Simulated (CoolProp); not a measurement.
A single-stage vapour-compression cycle with the fluid: evaporating at 275.15 K (dew point), condensing at 330.15 K (bubble point), superheat 0 K, subcooling 0 K, compressor efficiency 0.8, no pressure losses. The same conditions are run with several fluids, on thermodynamics alone (safety and materials aside).

Model: reference Helmholtz-energy equation of state of each fluid (R1336mzz(E): Akasaka 2023; fluoroethane (R161): Wu 2012; R22: Kamei 1995; acetone: Lemmon 2006; trans-2-butene: Lemmon 2005; R404A: Lemmon 2003), in CoolProp. Blends and air are pseudo-pure fits.

```tsv
fluid	cooling COP	pressure ratio	discharge temperature (K)	refrigerating effect (kJ/kg)	volumetric capacity (kJ/m³)
R1336mzz(E)	2.77	6.62	330.1	87.5	519
fluoroethane (R161)	2.95	4.35	359.1	247	2700
R22	2.89	4.28	363.0	133	3000
acetone	3.44	10.1	371.7	438	116
trans-2-butene	3.15	5.47	339.0	274	743
R404A	2.19	4.23	342.3	75.9	2460
```

The compression ends wet for: R1336mzz(E).
